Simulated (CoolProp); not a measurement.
100 sccm (0 °C, 1 atm) of nitrogen bubbles through liquid diethyl ether at 283.3 K and leaves saturated at a total pressure of 0.15 MPa (ideal gas phase). Each further row changes one setting.

The numbers come from the reference Helmholtz-energy equation of state, Thol 2014 in CoolProp.

| case | vapour pressure (kPa) | mole fraction of vapour | delivery (mg/min) | delivery (sccm) | change of delivery for a bath 1 K warmer (%) |
|---|---|---|---|---|---|
| as stated | 39.1 | 0.261 | 117 | 35.3 | 6.0 |
| bath temperature 288.3 K | 48.3 | 0.322 | 157 | 47.5 | 6.3 |
| total pressure 0.3 MPa | 39.1 | 0.130 | 49.6 | 15.0 | 5.1 |
